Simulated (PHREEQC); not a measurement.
PHREEQC input (Pitzer model, pitzer.dat):

```
SOLUTION 1
  temp 20
  units mol/kgw
  pH 7 charge
  S(6) 0.43
  Na 0.86
END
```

Output (species under 1e-08 mol/kgw left out):

```
Initial solution 1.

-----------------------------Solution composition------------------------------

	Elements           Molality       Moles

	Na                8.600e-01   8.600e-01
	S(6)              4.300e-01   4.300e-01

----------------------------Description of solution----------------------------

                                       pH  =   7.393      Charge balance
                                       pe  =   4.000
    Specific Conductance (µS/cm,  20°C)  = 44964
                        Density (g/cm³)  =   1.05078
                               Volume (L)  =   1.00980
                        Activity of water  =   0.984
                 Ionic strength (mol/kgw)  =   1.290e+00
                       Mass of water (kg)  =   1.000e+00
                 Total alkalinity (eq/kg)  =   1.496e-16
                       Temperature (°C)  =  20.00
                  Electrical balance (eq)  =  -3.742e-11
 Percent error, 100*(Cat-|An|)/(Cat+|An|)  =  -0.00
                               Iterations  =  11
                         Gamma iterations  =   4
                      Osmotic coefficient  =   0.69249
                         Density of water  =   0.99820
                                  Total H  = 1.110124e+02
                                  Total O  = 5.722622e+01

----------------------------Distribution of species----------------------------

                                                    MacInnes  MacInnes
                                MacInnes       Log       Log       Log    mole V
   Species          Molality    Activity  Molality  Activity     Gamma  cm³/mol

   OH-             2.907e-07   1.665e-07    -6.537    -6.779    -0.242     -1.93
   H+              8.780e-08   4.047e-08    -7.056    -7.393    -0.336      0.00
   H2O             5.551e+01   9.840e-01     1.744    -0.007     0.000     18.05
Na            8.600e-01
   Na+             8.600e-01   4.471e-01    -0.066    -0.350    -0.284     -0.38
S(6)          4.300e-01
   SO4-2           4.300e-01   3.482e-02    -0.367    -1.458    -1.092     19.37
   HSO4-           2.029e-07   1.170e-07    -6.693    -6.932    -0.239     40.81

------------------------------Saturation indices-------------------------------

  Phase               SI** log IAP   log K(293 K,   1 atm)

  H2O(g)           -1.64     -0.01    1.63  H2O
  Mirabilite       -0.76     -2.23   -1.46  Na2SO4:10H2O
  Thenardite       -1.88     -2.16   -0.28  Na2SO4

**For a gas, SI = log10(fugacity). Fugacity = pressure * phi / 1 atm.
  For ideal gases, phi = 1.
```

Precipitation was switched off in this run. Rows of some solids may be left out of the saturation table. The pe isn't typed and stays at its default of 4, so the indices of metals, sulfur and redox gases mean little.
